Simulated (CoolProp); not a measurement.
A single-stage vapour-compression cycle with the fluid: evaporating at 319.15 K (dew point), condensing at 372.15 K (bubble point), superheat 10 K, subcooling 2 K, compressor efficiency 0.65, no pressure losses. The same conditions are run with several fluids, on thermodynamics alone (safety and materials aside).

Computed with CoolProp (reference Helmholtz-energy equation of state of each fluid (R236EA: Rui 2013; n-heptane: Span 2003; acetone: Lemmon 2006; dimethyl carbonate: Zhou 2011; cyclohexane: Zhou 2014; 1-butene: Lemmon 2005)).

```csv
fluid,cooling COP,pressure ratio,discharge temperature (K),refrigerating effect (kJ/kg),volumetric capacity (kJ/m³)
R236EA,2.62,3.81,378.8,83.1,2080
n-heptane,3.12,6.46,373.5,246,146
acetone,3.37,5.12,415.4,411,641
dimethyl carbonate,3.39,6.81,401.0,320,208
cyclohexane,3.29,5.46,387.4,287,279
1-butene,2.83,3.26,388.8,220,2730
```
